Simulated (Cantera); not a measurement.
A perfectly stirred reactor is fed with C2H4 : O2 : N2 = 0.021 : 0.011 : 1 (molar parts), at 1400000 Pa; it is held at 1023 K, and followed from long to short residence time.

Model: GRI-Mech 3.0 (53 species, 325 reactions), integrated in Cantera. GRI-Mech 3.0 was tuned for natural gas; its chemistry of ethylene as a main component is partial and can be far from experiment. GRI-Mech 3.0 stops at C3 and has no aromatics, soot or wall deposition, so with more carbon than oxygen in the feed, carbon stays in small species such as C2H2 where larger ones or solid carbon would form. The pressure lies above the range GRI-Mech 3.0 was tuned for (to about 10 atm).

### Question
What does this change do: O2 0.011 to 0.094 parts?

### Answer
```csv
quantity,before,after
x(C2H4) at τ = 0.520 s,0.0108,0.000387
x(O2) at τ = 0.520 s,0.000170,0.0311
x(CO) at τ = 0.520 s,0.0103,0.00403
x(N2O) at τ = 0.520 s,6.48e-9,3.02e-7
x(HCN) at τ = 0.520 s,6.02e-12,<1e-12
x(C2H4) at τ = 63.0 ms,0.0120,0.00138
x(O2) at τ = 63.0 ms,0.000496,0.0377
x(CO) at τ = 63.0 ms,0.00979,0.0106
x(N2O) at τ = 63.0 ms,4.51e-9,8.56e-8
x(HCN) at τ = 63.0 ms,1.30e-11,<1e-12
```
The temperature is held fixed by assumption; the heat of reaction is taken as removed at once.

### Question
What does this change do: temperature 1023 to 1400 K?

### Answer
```csv
quantity,before,after
x(C2H4) at τ = 0.520 s,0.0108,0.00188
x(O2) at τ = 0.520 s,0.000170,0.000110
x(CO) at τ = 0.520 s,0.0103,0.0133
x(N2O) at τ = 0.520 s,6.48e-9,1.54e-9
x(HCN) at τ = 0.520 s,6.02e-12,3.53e-8
x(C2H4) at τ = 63.0 ms,0.0120,0.00271
x(O2) at τ = 63.0 ms,0.000496,0.000319
x(CO) at τ = 63.0 ms,0.00979,0.0132
x(N2O) at τ = 63.0 ms,4.51e-9,6.15e-9
x(HCN) at τ = 63.0 ms,1.30e-11,5.24e-8
```
